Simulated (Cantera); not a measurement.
**Adiabatic ignition**

An adiabatic, constant-volume homogeneous reactor starts with 11.2 % C2H4, 18.7 % O2, 70.1 % N2, equivalence ratio 1.8, at 1098 K and 1.00 bar.

Cantera simulation using GRI-Mech 3.0 (53 species, 325 reactions); the numbers are that mechanism's predictions, not measurements. GRI-Mech 3.0 was tuned for natural gas; its chemistry of ethylene as a main component is partial and can be far from experiment.

```csv
t (s),T (K),P (bar),x C2H4,x O2,x O,x C2H2,x CH4
2.00e-6,1098,1.00,0.112,0.187,<1e-12,1.16e-10,<1e-12
4.60e-6,1098,1.00,0.112,0.187,<1e-12,2.67e-10,<1e-12
1.06e-5,1098,1.00,0.112,0.187,<1e-12,6.14e-10,<1e-12
2.43e-5,1098,1.00,0.112,0.187,<1e-12,1.41e-9,<1e-12
5.58e-5,1098,1.00,0.112,0.187,<1e-12,3.25e-9,<1e-12
0.000128,1098,1.00,0.112,0.187,<1e-12,7.46e-9,<1e-12
0.000295,1098,1.00,0.112,0.187,<1e-12,1.71e-8,1.83e-12
0.000678,1098,1.00,0.112,0.187,<1e-12,3.94e-8,1.04e-11
0.00156,1098,1.00,0.112,0.187,<1e-12,9.06e-8,6.91e-11
0.00358,1098,1.000,0.112,0.187,<1e-12,2.08e-7,8.90e-10
0.00823,1098,1.00,0.112,0.187,4.13e-11,4.91e-7,1.33e-7
0.0189,2893,3.07,<1e-12,0.000377,0.000863,<1e-12,8.47e-12
0.0435,2893,3.07,<1e-12,0.000377,0.000863,<1e-12,8.47e-12
0.100,2893,3.07,<1e-12,0.000377,0.000863,<1e-12,8.47e-12
```
x: mole fraction; the columns are a selection and need not sum to one.

The time of steepest temperature rise comes out as 10.7 ms and the temperature at 0.100 s comes out as 2893 K. The equilibrium temperature is 2893 K and the x(C2H4) at 0.100 s comes out as <1e-12 (gas-phase equilibrium <1e-12). The x(O2) at 0.100 s is 0.000377 (gas-phase equilibrium 0.000377) and the x(O) at 0.100 s is 0.000863 (gas-phase equilibrium 0.000863).
